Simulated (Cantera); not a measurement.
Input (Python, Cantera) and output of one run.

```python
import numpy as np
import cantera as ct

gas_names = """
    C CCL CCLF3 CCL2 CCL2F2 CCL3 CCL3F CCL4 CF CF2 CF3 CF4 CH CHCL CHCLF2 CHCL2F CHCL3 CHF3 CH2 CH2CLF
    CH2CL2 CH2F2 CH3 CH3CL CH3F CH4 C2 C2CL2 C2CL4 C2CL6 C2F2 C2F4 C2H C2HCL C2HF C2H2,acetylene
    C2H2,vinylidene C2H3,vinyl C2H4 C2H5 C2H6 C3 C3H3,propargyl C3H4,allene C3H4,propyne C3H4,cyclo-
    C3H5,allyl C3H6,propylene C3H6,cyclo- C3H7,n-propyl C3H7,i-propyl C3H8 C4 C4H2 C4H4,1,3-cyclo-
    C4H6,butadiene C4H6,2-butyne C4H6,cyclo- C4H8,1-butene C4H8,cis2-buten C4H8,tr2-butene
    C4H8,isobutene C4H8,cyclo- C4H9,n-butyl C4H9,i-butyl C4H9,s-butyl C4H9,t-butyl C4H10,isobutane
    C4H10,n-butane C5 C5H6,1,3cyclo- C5H8,cyclo- C5H10,1-pentene C5H10,cyclo- C5H11,pentyl
    C5H11,t-pentyl C5H12,n-pentane C5H12,i-pentane CH3C(CH3)2CH3 C6H2 C6H5,phenyl C6H6 C6H10,cyclo-
    C6H12,1-hexene C6H12,cyclo- C6H13,n-hexyl C7H7,benzyl C7H8 C7H14,1-heptene C7H15,n-heptyl
    C7H16,n-heptane C8H8,styrene C8H10,ethylbenz C8H16,1-octene C8H17,n-octyl C8H18,isooctane
    C8H18,n-octane C9H19,n-nonyl C10H8,naphthale C10H21,n-decyl C12H9,o-bipheny C12H10,bipheny CL CLF
    CLF3 CL2 F F2 H HCL HF H2 H2F2 H3F3 H4F4 H5F5 H6F6 H7F7
""".split()
cond_names = """
    C(gr) C6H6(L) C7H8(L) C8H18(L),n-octa
""".split()


def load(file, names, dense=False):
    # The tables refer to 1 bar. Condensed volumes are neglected.
    table = {s.name: s for s in ct.Species.list_from_file(file)}
    out = []
    for n in names:
        d = dict(table[n].input_data)
        d["thermo"] = dict(d["thermo"], **{"reference-pressure": 1e5})
        if dense:
            d["equation-of-state"] = {"model": "constant-volume", "density": "1e6 g/cm^3"}
        out.append(ct.Species.from_dict(d))
    return out


gas = ct.Solution(thermo="ideal-gas", species=load("nasa_gas.yaml", gas_names))
cond = {s.name: ct.Solution(thermo="fixed-stoichiometry", species=[s], name=s.name)
        for s in load("nasa_condensed.yaml", cond_names, dense=True)}
atoms = {
    'C2F6': {'C': 2, 'F': 6},
    'HCl': {'H': 1, 'CL': 1},
    'H2': {'H': 2},
}
top_T = {'C(gr)': 4500}  # K; cautious upper limits of use, not melting points


def equilibrate(T, P, feed):
    n = {}
    for name, mol in feed.items():
        for a, k in atoms[name].items():
            n[a] = n.get(a, 0.0) + k * mol
    gas.TPX = T, P, n
    mass = sum(n.values()) * gas.mean_molecular_weight
    gas.equilibrate("TP")
    valid = [c for c in cond.values() if c.min_temp <= T <= top_T.get(c.name, c.max_temp)]
    mix = ct.Mixture([(gas, mass / gas.mean_molecular_weight)] + [(c, 0.0) for c in valid])
    mix.T, mix.P = T, P
    mix.equilibrate("TP", solver="vcs", rtol=1e-11, max_steps=5000)
    return mix


results = []
feed = {'C2F6': 1, 'HCl': 0.071, 'H2': 1.6}  # mol
T = 3448  # K
for P in [1, 10, 100, 1000, 10000, 100000]:
    mix = equilibrate(T, P, feed)
    results.append((T, P, feed, dict(zip(mix.species_names, mix.species_moles))))

top = {s: max(r[3][s] / sum(r[3][g] for g in gas_names) for r in results) for s in gas_names}
cols = sorted((s for s in top if top[s] > 1e-05), key=lambda s: -top[s])[:5]
seen = [c for c in cond_names if any(r[3].get(c, 0) > 1e-12 for r in results)]
print("log10 of partial pressures in bar; condensed amounts in mol")
print(f"{'P/Pa':>10s}" + "".join(f"{s[:9]:>10s}" for s in cols + seen))
for T, P, feed, n in results:
    ng = sum(n[g] for g in gas_names)
    print(f"{P:10.4g}" + "".join(f"{np.log10(max(n[s] / ng * P / 1e5, 1e-99)):10.3f}" for s in cols)
          + "".join(f"{n.get(c, 0):10.4g}" for c in seen))
```

Output:

```
log10 of partial pressures in bar; condensed amounts in mol
      P/Pa        HF         F         H         C        CF     C(gr)
         1    -8.355    -5.277    -5.540    -5.754    -8.934         0
        10    -6.359    -4.278    -4.544    -4.762    -6.942         0
       100    -4.395    -3.286    -3.571    -3.851    -5.040         0
      1000    -2.655    -2.337    -2.781    -3.254    -3.494         0
     1e+04    -1.366    -1.441    -2.387    -2.861    -2.205         0
     1e+05    -0.261    -0.566    -2.158    -2.687    -1.156    0.7793
```

Method: chemical equilibrium by Gibbs-energy minimisation in Cantera with the NASA 1993 tables (ideal gas, pure condensed phases). The feed counts by its element totals alone.
